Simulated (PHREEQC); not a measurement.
Hard or scaling water

Dissolve 0.0024 mol SrCl2, 0.016 mol Na2SO4 and 0.0006 mol KCl per kg of water at 20 °C. Closed to the air; pH follows from the charge balance.

Computed with PHREEQC (ion-association model, wateq4f.dat).

Each row changes one thing in this solution. This is a speciation only: nothing precipitates in the calculation.

```json
[
 {"case": "as made", "pH": "7.17", "ionic strength (mol/kgw)": "0.0503", "Na+ (mol/kgw)": "0.0310", "SO4-2 (mol/kgw)": "0.0141", "Sr+2 (mol/kgw)": "0.00153", "NaSO4- (mol/kgw)": "0.000980", "SI of Celestite (SrSO4)": "+1.30", "SI of Mirabilite (Na2SO4:10H2O)": "-4.02"},
 {"case": "0.00018 mol/kgw Ca(OH)2 added", "pH": "10.63", "ionic strength (mol/kgw)": "(withheld)", "Na+ (mol/kgw)": "0.0310", "SO4-2 (mol/kgw)": "0.0141", "Sr+2 (mol/kgw)": "0.00153", "NaSO4- (mol/kgw)": "0.000974", "SI of Celestite (SrSO4)": "+1.30", "SI of Mirabilite (Na2SO4:10H2O)": "-4.02"},
 {"case": "Na2SO4 from 0.016 to 0.032 mol/kgw", "pH": "7.22", "ionic strength (mol/kgw)": "(withheld)", "Na+ (mol/kgw)": "0.0609", "SO4-2 (mol/kgw)": "(withheld)", "Sr+2 (mol/kgw)": "0.00135", "NaSO4- (mol/kgw)": "0.00313", "SI of Celestite (SrSO4)": "+1.39", "SI of Mirabilite (Na2SO4:10H2O)": "-3.27"},
 {"case": "KCl left out", "pH": "7.17", "ionic strength (mol/kgw)": "0.0497", "Na+ (mol/kgw)": "0.0310", "SO4-2 (mol/kgw)": "0.0141", "Sr+2 (mol/kgw)": "0.00153", "NaSO4- (mol/kgw)": "0.000984", "SI of Celestite (SrSO4)": "+1.30", "SI of Mirabilite (Na2SO4:10H2O)": "-4.02"},
 {"case": "KCl from 0.0006 to 6e-05 mol/kgw", "pH": "7.17", "ionic strength (mol/kgw)": "0.0498", "Na+ (mol/kgw)": "0.0310", "SO4-2 (mol/kgw)": "0.0141", "Sr+2 (mol/kgw)": "0.00153", "NaSO4- (mol/kgw)": "0.000984", "SI of Celestite (SrSO4)": "+1.30", "SI of Mirabilite (Na2SO4:10H2O)": "-4.02"},
 {"case": "diluted 10-fold with water", "pH": "7.10", "ionic strength (mol/kgw)": "0.00541", "Na+ (mol/kgw)": "0.00318", "SO4-2 (mol/kgw)": "0.00155", "Sr+2 (mol/kgw)": "0.000208", "NaSO4- (mol/kgw)": "1.76e-5", "SI of Celestite (SrSO4)": "(withheld)", "SI of Mirabilite (Na2SO4:10H2O)": "-6.65"}
]
```

### Question
What belongs in the gaps?

### Answer

- 0.00018 mol/kgw Ca(OH)2 added, ionic strength (mol/kgw): 0.0506
- Na2SO4 from 0.016 to 0.032 mol/kgw, ionic strength (mol/kgw): 0.0933
- Na2SO4 from 0.016 to 0.032 mol/kgw, SO4-2 (mol/kgw): 0.0278
- diluted 10-fold with water, SI of Celestite (SrSO4): -0.13

Complexes and solids missing from the database can't appear. Some of these states are supersaturated (in Celestite, for instance).
